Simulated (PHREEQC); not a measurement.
Synthetic water in mmol/kgw, 25 °C, pH 6.8:

```json
[
 {"constituent": "Na", "mmol/kgw": "92.5"},
 {"constituent": "K", "mmol/kgw": "4.95"},
 {"constituent": "Ca", "mmol/kgw": "2.13"},
 {"constituent": "Mg", "mmol/kgw": "6.81"},
 {"constituent": "Cl", "mmol/kgw": "112"},
 {"constituent": "S(6)", "mmol/kgw": "0.356"},
 {"constituent": "Alkalinity (meq/kgw)", "mmol/kgw": "0.0129"},
 {"constituent": "B", "mmol/kgw": "1.86"},
 {"constituent": "Ba", "mmol/kgw": "0.02"},
 {"constituent": "Sr", "mmol/kgw": "1.1"}
]
```

Valence states are taken as typed.

All values are PHREEQC results (Pitzer model, pitzer.dat), not measurements.

### Question
The ionic strength comes out as 0.126 mol/kgw. What activity coefficients do Ca+2, B(OH)4-, SO4-2, Ba+2, K+ get?

### Answer
Ca+2 0.35, B(OH)4- 0.69, SO4-2 0.25, Ba+2 0.33, K+ 0.76. Single-ion values are on the MacInnes scale.

No solid was allowed to form. Examples of supersaturated solids here: Barite. Others may be too.
